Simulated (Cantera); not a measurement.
Input: 1 mol CHF3, 2.8 mol F2, 0.68 mol H2, equilibrated at 10.0 mbar.

Method: chemical equilibrium by Gibbs-energy minimisation in Cantera with the NASA 1993 tables (ideal gas, pure condensed phases). Candidate condensed phases: C, C6H6, C7H8, C8H18; 95 gas species. Gases not in the tables: C2F6 and larger saturated fluorocarbons. The numbers say what is thermodynamically allowed, not how fast it happens. All values below are at 1975 °C.

Base state: F 0.446, HF 0.389, CF4 0.124, CF2 0.0369, CF3 0.00332, CF 0.000141 (mole fractions); condensed: gas only.

Question: What changes in the equilibrium state with this change: H2 from 0.68 to 0.29 mol?

Answer: 
```json
[
 {"species": "F", "before": "0.446", "after": "0.565"},
 {"species": "HF", "before": "0.389", "after": "0.267"},
 {"species": "CF4", "before": "0.124", "after": "0.140"},
 {"species": "CF2", "before": "0.0369", "after": "0.0259"},
 {"species": "CF", "before": "0.000141", "after": "7.83e-5"},
 {"species": "CF3", "before": "0.00332", "after": "0.00295"}
]
```

Question: What changes in the equilibrium state with this change: pressure from 10.0 mbar to 0.530 bar?

Answer: 
```
species    before     after
-------  --------  --------
HF          0.389     0.421
F           0.446     0.400
CF4         0.124     0.178
CF2        0.0369   2.35e-5
CF       0.000141   1.89e-9
F2        3.03e-6  0.000129
```

Question: What changes in the equilibrium state with this change: F2 from 2.8 to 0.27 mol?

Answer: 
```
species             before    after
----------------  --------  -------
HF                   0.389    0.772
F                    0.446    0.109
CF2                 0.0369   0.0958
CF4                  0.124   0.0194
CF                0.000141  0.00150
H                  4.74e-6  3.84e-5
CF3                0.00332  0.00211
C(graphite), mol         0    0.637
```
